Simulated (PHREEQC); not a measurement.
Part of a PHREEQC output (ion-association model, wateq4f.dat) (species under 1e-09 mol/kgw left out):

```
Initial solution 1.

-----------------------------Solution composition------------------------------

	Elements           Molality       Moles

	Cl                1.670e-01   1.670e-01
	Cu(2)             7.800e-02   7.800e-02
	N(5)              6.000e-03   6.000e-03
	Na                1.107e-02   1.107e-02
	P                 7.400e-05   7.400e-05
	Pb                3.000e-03   3.000e-03

----------------------------Description of solution----------------------------

                                       pH  =   4.309      Charge balance
                                       pe  =   4.000
                        Activity of water  =   0.996
                 Ionic strength (mol/kgw)  =   2.309e-01
                       Mass of water (kg)  =   1.000e+00
                 Total alkalinity (eq/kg)  =   4.322e-16
                       Temperature (°C)  =  25.00
                  Electrical balance (eq)  =   1.188e-15
 Percent error, 100*(Cat-|An|)/(Cat+|An|)  =   0.00
                               Iterations  =   9
                                  Total H  = 1.110127e+02
                                  Total O  = 5.552457e+01

----------------------------Distribution of species----------------------------

                                               Log       Log       Log    mole V
   Species          Molality    Activity  Molality  Activity     Gamma  cm³/mol

   H+              6.199e-05   4.910e-05    -4.208    -4.309    -0.101      0.00
   H2O             5.551e+01   9.957e-01     1.744    -0.002     0.000     18.07
Cl            1.670e-01
   Cl-             1.551e-01   1.087e-01    -0.809    -0.964    -0.154     (0)
   CuCl+           8.910e-03   6.304e-03    -2.050    -2.200    -0.150     (0)
   PbCl+           1.744e-03   1.292e-03    -2.758    -2.889    -0.130     (0)
   CuCl2           3.490e-04   3.681e-04    -3.457    -3.434     0.023     (0)
   PbCl2           2.112e-04   2.227e-04    -3.675    -3.652     0.023     (0)
   PbCl3-          2.596e-05   1.923e-05    -4.586    -4.716    -0.130     (0)
   PbCl4-2         3.320e-06   1.001e-06    -5.479    -6.000    -0.521     (0)
   CuCl3-          2.007e-07   1.420e-07    -6.698    -6.848    -0.150     (0)
Cu(2)         7.800e-02
   Cu+2            6.868e-02   2.154e-02    -1.163    -1.667    -0.503     (0)
   CuCl+           8.910e-03   6.304e-03    -2.050    -2.200    -0.150     (0)
   CuCl2           3.490e-04   3.681e-04    -3.457    -3.434     0.023     (0)
   Cu2(OH)2+2      2.771e-05   8.353e-06    -4.557    -5.078    -0.521     (0)
   CuOH+           6.175e-06   4.369e-06    -5.209    -5.360    -0.150     (0)
   CuCl3-          2.007e-07   1.420e-07    -6.698    -6.848    -0.150     (0)
   Cu(OH)2         1.755e-07   1.851e-07    -6.756    -6.733     0.023     (0)
N(5)          6.000e-03
   NO3-            5.976e-03   4.074e-03    -2.224    -2.390    -0.166     (0)
   PbNO3+          2.429e-05   1.800e-05    -4.615    -4.745    -0.130     (0)
Na            1.107e-02
   Na+             1.107e-02   8.154e-03    -1.956    -2.089    -0.133     (0)
   NaHPO4-         1.475e-09   1.088e-09    -8.831    -8.963    -0.132     (0)
P             7.400e-05
   H2PO4-          7.339e-05   5.411e-05    -4.134    -4.267    -0.132     (0)
   H3PO4           3.709e-07   3.912e-07    -6.431    -6.408     0.023     (0)
   HPO4-2          2.416e-07   6.843e-08    -6.617    -7.165    -0.548     (0)
   NaHPO4-         1.475e-09   1.088e-09    -8.831    -8.963    -0.132     (0)
Pb            3.000e-03
   PbCl+           1.744e-03   1.292e-03    -2.758    -2.889    -0.130     (0)
   Pb+2            9.907e-04   2.986e-04    -3.004    -3.525    -0.521     (0)
   PbCl2           2.112e-04   2.227e-04    -3.675    -3.652     0.023     (0)
   PbCl3-          2.596e-05   1.923e-05    -4.586    -4.716    -0.130     (0)
   PbNO3+          2.429e-05   1.800e-05    -4.615    -4.745    -0.130     (0)
   PbCl4-2         3.320e-06   1.001e-06    -5.479    -6.000    -0.521     (0)
   PbOH+           1.594e-07   1.181e-07    -6.798    -6.928    -0.130     (0)
   Pb2OH+3         1.173e-08   7.894e-10    -7.931    -9.103    -1.172     (0)

------------------------------Saturation indices-------------------------------

  Phase               SI** log IAP   log K(298 K,   1 atm)

  Atacamite         1.28      8.62    7.34  Cu2(OH)3Cl
  Clpyromorphite   20.24    -64.19  -84.43  Pb5(PO4)3Cl
  Cotunnite        -0.68     -5.45   -4.77  PbCl2
  Cu(OH)2          -1.69      6.95    8.64  Cu(OH)2
  Cu2(OH)3NO3      -2.04      7.20    9.24  Cu2(OH)3NO3
  Cu3(PO4)2         1.45    -35.40  -36.85  Cu3(PO4)2
  Cu3(PO4)2:3H2O   -0.29    -35.41  -35.12  Cu3(PO4)2:3H2O
  H2(g)           -16.62    -19.77   -3.15  H2
  H2O(g)           -1.51     -0.00    1.51  H2O
  Halite           -4.63     -3.05    1.58  NaCl
  Hxypyromorphite   3.87    -58.92  -62.79  Pb5(PO4)3OH
  Litharge         -7.63      5.09   12.72  PbO
  Massicot         -7.82      5.09   12.91  PbO
  Melanothallite   -7.32     -3.59    3.73  CuCl2
  Minium          -41.80     31.89   73.69  Pb3O4
  O2(g)           -49.96    -52.85   -2.89  O2
  Pb(OH)2          -3.06      5.09    8.15  Pb(OH)2
  Pb2O(OH)2       -16.02     10.18   26.20  PbO:Pb(OH)2
  Pb2O3           -34.24     26.80   61.04  Pb2O3
  PbHPO4            0.77    -10.69  -11.46  PbHPO4
  PbMetal         -15.79    -11.52    4.27  Pb
  PbO:0.3H2O       -7.89      5.09   12.98  PbO:0.33H2O
  Plattnerite     -27.59     21.71   49.30  PbO2
  Tenorite         -0.67      6.95    7.62  CuO
  Tsumebite        -1.21    -11.00   -9.79  Pb2CuPO4(OH)3:3H2O

**For a gas, SI = log10(fugacity). Fugacity = pressure * phi / 1 atm.
  For ideal gases, phi = 1.
```

Question: What share of the Cl does its main species hold, and what mean charge does dissolved Cl carry?

Answer: Cl- holds 93 % of the Cl; over all its species the charge per Cl is -0.87.

Precipitation was switched off in this run. Examples of supersaturated solids here: Clpyromorphite, Hxypyromorphite. Others may be too. Complexes and solids missing from the database can't appear. H3PO4, which wateq4f.dat lacks, is added to it with the constant of phreeqc.dat. The database has no phosphate complexes of Pb, Cu. Rows of some solids may be left out of the saturation table. The pe isn't typed and stays at its default of 4, so the indices of metals, sulfur and redox gases mean little.
